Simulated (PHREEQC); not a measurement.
Consider water at 25 °C with 66 mmol/kgw HF, 130 mmol/kgw (NH4)2SiF6 and 3.6 mmol/kgw H3AsO4. It is in equilibrium with CO2 at log p = -3.4 (atm). Otherwise closed; pH follows from the charge balance.

All values are PHREEQC results (ion-association model, wateq4f.dat), not measurements.

No solid was allowed to form.

Order these F species by the share of F that they hold, largest first: H2F2, F-, SiF6-2, HF, HF2-.

SiF6-2 (92 %), HF (5.3 %), H2F2 (1.4 %), F- (0.79 %), HF2- (0.30 %)

The pH is 2.12 and the ionic strength 0.400 mol/kgw. Species that the database lacks are ignored. SiF6-2 is the database's only silicon fluoride.
